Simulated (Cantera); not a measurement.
Standard-state values (1 bar) from the NASA 1993 polynomials, evaluated with Cantera. Values are per mole of reaction as written; species without (g) are pure solids or liquids, kept so even where they would boil at 1 bar.

6 N(g) + B2O3(g) ⇌ 2 B + 3 N2O(g)

```tsv
T (K)	ΔH° (kJ)	ΔS° (J/K)	ΔG° (kJ)	log10 K	condensed phases
1198	-1771.6	-565.5	-1094.2	47.71	B(s)
1348	-1771.4	-565.3	-1009.4	39.11	B(s)
1498	-1770.8	-564.8	-924.6	32.24	B(s)
1648	…	…	…	…	B(s)
1798	-1768.2	-563.3	-755.4	21.94	B(s)
1948	-1766.5	-562.4	-670.9	17.99	B(s)
2098	-1764.4	-561.4	-586.7	14.61	B(s)
2248	…	…	…	…	B(s)
2398	-1658.9	-516.4	-420.6	9.16	B(l)
```

Task: Some entries are withheld; supply them.

Result: 
- 1648, ΔH° (kJ): -1769.7
- 1648, ΔS° (J/K): -564.2
- 1648, ΔG° (kJ): -839.9
- 1648, log10 K: 26.62
- 2248, ΔH° (kJ): -1762.0
- 2248, ΔS° (J/K): -560.3
- 2248, ΔG° (kJ): -502.5
- 2248, log10 K: 11.68
